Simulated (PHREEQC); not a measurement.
## Polishing slurry liquid: an equilibrium model

Solution (25 °C): 0.0043 mol/kgw HNO3 and 0.0014 mol/kgw Fe(NO3)3. Closed to the air; pH follows from the charge balance.

The numbers come from PHREEQC with the ion-association model, phreeqc.dat.

Q: Give the saturation index SI = log(IAP/K) of Goethite (FeOOH), Hematite (Fe2O3), Fe(OH)3(a) (Fe(OH)3), before anything precipitates. Which could form?

A: Goethite +4.48; Hematite +10.97; Fe(OH)3(a) -1.41. Supersaturated: Goethite, Hematite. (pH 2.34.)
